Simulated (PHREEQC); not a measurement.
PHREEQC input (ion-association model, phreeqc.dat):

```
SOLUTION 1
  temp 25
  units mol/kgw
  pH 7 charge
  K 0.0145
  P 0.0025
END
```

Output (species under 1e-08 mol/kgw left out):

```
Initial solution 1.

-----------------------------Solution composition------------------------------

	Elements           Molality       Moles

	K                 1.450e-02   1.450e-02
	P                 2.500e-03   2.500e-03

----------------------------Description of solution----------------------------

                                       pH  =  11.864      Charge balance
                                       pe  =   4.000
    Specific Conductance (µS/cm,  25°C)  = 2787
                        Density (g/cm³)  =   0.99790
                               Volume (L)  =   1.00305
                        Activity of water  =   1.000
                 Ionic strength (mol/kgw)  =   1.893e-02
                       Mass of water (kg)  =   1.000e+00
                 Total alkalinity (eq/kg)  =   1.200e-02
                       Temperature (°C)  =  25.00
                  Electrical balance (eq)  =  -1.017e-15
 Percent error, 100*(Cat-|An|)/(Cat+|An|)  =  -0.00
                               Iterations  =  10
                                  Total H  = 1.110225e+02
                                  Total O  = 5.552473e+01

----------------------------Distribution of species----------------------------

                                               Log       Log       Log    mole V
   Species          Molality    Activity  Molality  Activity     Gamma  cm³/mol

   OH-             8.509e-03   7.401e-03    -2.070    -2.131    -0.061     -3.99
   H2O             5.551e+01   9.996e-01     1.744    -0.000     0.000     18.07
K             1.450e-02
   K+              1.448e-02   1.260e-02    -1.839    -1.900    -0.060      9.10
   KHPO4-          2.452e-05   2.153e-05    -4.611    -4.667    -0.056     38.23
P             2.500e-03
   HPO4-2          1.485e-03   8.765e-04    -2.828    -3.057    -0.229      7.11
   PO4-3           9.905e-04   2.891e-04    -3.004    -3.539    -0.535    -22.36
   KHPO4-          2.452e-05   2.153e-05    -4.611    -4.667    -0.056     38.23
   H2PO4-          2.197e-08   1.930e-08    -7.658    -7.715    -0.056     33.33

------------------------------Saturation indices-------------------------------

  Phase               SI** log IAP   log K(298 K,   1 atm)

  H2(g)           -31.78    -34.88   -3.10  H2
  H2O(g)           -1.50     -0.00    1.50  H2O
  O2(g)           -19.73    -22.62   -2.89  O2

**For a gas, SI = log10(fugacity). Fugacity = pressure * phi / 1 atm.
  For ideal gases, phi = 1.
```

This is a speciation only: nothing precipitates in the calculation. Species that the database lacks are ignored. Rows of some solids may be left out of the saturation table. The pe isn't typed and stays at its default of 4, so the indices of metals, sulfur and redox gases mean little.
